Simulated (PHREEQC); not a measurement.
A solution holds 0.027 mol H3BO3, 0.087 mol NaOH and 0.00031 mol NaCl per kg of water, at 25 °C. Closed to the air; pH follows from the charge balance.

All values are PHREEQC results (Pitzer model, pitzer.dat), not measurements.

Each row changes one thing in this solution. This is a speciation only: nothing precipitates in the calculation.

```tsv
case	pH	ionic strength (mol/kgw)	B(OH)3 (mol/kgw)	SI of NaBO2:4H2O (NaBO2:4H2O)	SI of Boric_acid,s (B(OH)3)
as made	12.67	0.0873	7.70e-6	-3.19	-5.09
H3BO3 from 0.027 to 0.0027 mol/kgw	12.82	0.0873	5.48e-7	___	-6.24
NaCl from 0.00031 to 0.000155 mol/kgw	12.67	0.0872	7.70e-6	-3.19	-5.09
0.0028 mol/kgw CO2 added	12.62	0.0901	8.48e-6	-3.19	-5.05
H3BO3 from 0.027 to 0.0297 mol/kgw	12.65	0.0873	8.87e-6	___	-5.03
NaCl from 0.00031 to 0.000341 mol/kgw	12.67	0.0873	7.70e-6	-3.19	-5.09
```

Problem. Fill in the missing entries.

Solution. 
- H3BO3 from 0.027 to 0.0027 mol/kgw, SI of NaBO2:4H2O (NaBO2:4H2O): -4.19
- H3BO3 from 0.027 to 0.0297 mol/kgw, SI of NaBO2:4H2O (NaBO2:4H2O): -3.15
